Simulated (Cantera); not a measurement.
Charge: 1 mol Si, 4.4 mol HBr, 2.9 mol N2, 2 mol Br2, equilibrated at 9700 Pa.

Method: chemical equilibrium by Gibbs-energy minimisation in Cantera with the NASA 1993 tables (ideal gas, pure condensed phases). Candidate condensed phases: Br2, Si, Si3N4; 28 gas species. The tables' values for SiBr3 are old estimates; treat these amounts as uncertain. Equilibrium is a limit: real reactors are often held back by kinetics, nucleation or transport.

x: gas mole fraction; nothing condenses.

```
T (°C)  x HBr   x N2     x SiBr4        x Br     x SiBr2  x SiBr3
------  -----  -----  ----------  ----------  ----------  -------
1077    0.517  0.347       0.118      0.0105    0.000365  0.00114
1102    0.515  0.347       0.117      0.0127    0.000639  0.00158
1127    0.512  0.346       0.116      0.0153     0.00108  0.00214
1152    0.510  0.345       0.114      0.0184     0.00177  0.00286
1177    0.507  0.344       0.112      0.0221     0.00278  0.00372
1202    0.504  0.342       0.109      0.0266     0.00423  0.00473
1227    0.501  0.341       0.105      0.0320     0.00620  0.00588
1252    0.497  0.338       0.101      0.0385     0.00878  0.00713
1277    0.493  0.336      0.0951  (withheld)  (withheld)  0.00846
1302    0.488  0.332      0.0887      0.0553      0.0160  0.00980
1327    0.482  0.329  (withheld)  (withheld)  (withheld)   0.0111
1352    0.476  0.325      0.0732      0.0776      0.0263   0.0123
```

### Question
What belongs in the gaps?

### Answer

- 1327, x SiBr4: 0.0813
- 1327, x Br: 0.0658
- 1327, x SiBr2: 0.0208
- 1277, x Br: 0.0463
- 1277, x SiBr2: 0.0120
